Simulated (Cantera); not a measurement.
A Cantera script and its output.

```python
import numpy as np
import cantera as ct

gas = ct.Solution("gri30.yaml")
gas.TPX = 1575, 101325, {'C2H4': 0.024, 'O2': 0.0032, 'N2': 1}
inlet = ct.Reservoir(gas, clone=True)

reactor = ct.IdealGasConstPressureReactor(gas, energy="off", clone=False)
exhaust = ct.Reservoir(gas, clone=True)
tau = [0.41, 0.23, 0.13, 0.071, 0.04, 0.022, 0.012, 0.0069, 0.0039][0]
for a, b in ((inlet, reactor), (reactor, exhaust)):
    ct.MassFlowController(a, b, mdot=lambda t: reactor.mass / tau)
net = ct.ReactorNet([reactor])
show = ['C2H4', 'O2', 'HCO', 'CH4', 'CH2O', 'CH3']

rows = []
print(f"{'tau/s':>10s}{'T/K':>9s}" + "".join(f"{s:>11s}" for s in show))
for tau in [0.41, 0.23, 0.13, 0.071, 0.04, 0.022, 0.012, 0.0069, 0.0039]:
    net.initial_time = 0.0
    net.advance(30 * tau)
    before = gas.X
    net.advance(40 * tau)
    drift = np.max(np.abs(gas.X - before) / (gas.X + 1e-9))
    rows.append([gas.T, *gas[show].X, drift])
    print(f"{tau:10.3e}{gas.T:9.1f}" + "".join(f"{x:11.3e}" for x in gas[show].X))
```

It prints:

```
     tau/s      T/K       C2H4         O2        HCO        CH4       CH2O        CH3
 4.100e-01   1575.0  2.160e-04  6.637e-05  2.525e-10  1.098e-03  1.052e-07  1.558e-05
 2.300e-01   1575.0  2.876e-04  9.322e-05  4.275e-10  1.082e-03  1.588e-07  1.910e-05
 1.300e-01   1575.0  3.855e-04  1.278e-04  7.450e-10  1.059e-03  2.381e-07  2.344e-05
 7.100e-02   1575.0  5.308e-04  1.758e-04  1.384e-09  1.031e-03  3.680e-07  2.916e-05
 4.000e-02   1575.0  7.251e-04  2.350e-04  2.553e-09  1.005e-03  5.629e-07  3.582e-05
 2.200e-02   1575.0  1.013e-03  3.147e-04  4.933e-09  9.770e-04  8.912e-07  4.418e-05
 1.200e-02   1575.0  1.439e-03  4.186e-04  9.784e-09  9.473e-04  1.448e-06  5.416e-05
 6.900e-03   1575.0  2.006e-03  5.377e-04  1.846e-08  9.151e-04  2.295e-06  6.444e-05
 3.900e-03   1575.0  2.858e-03  6.882e-04  3.562e-08  8.707e-04  3.748e-06  7.581e-05
```

Cantera simulation using GRI-Mech 3.0 (53 species, 325 reactions); the numbers are that mechanism's predictions, not measurements. GRI-Mech 3.0 was tuned for natural gas; its chemistry of ethylene as a main component is partial and can be far from experiment. GRI-Mech 3.0 stops at C3 and has no aromatics, soot or wall deposition, so with more carbon than oxygen in the feed, carbon stays in small species such as C2H2 where larger ones or solid carbon would form.
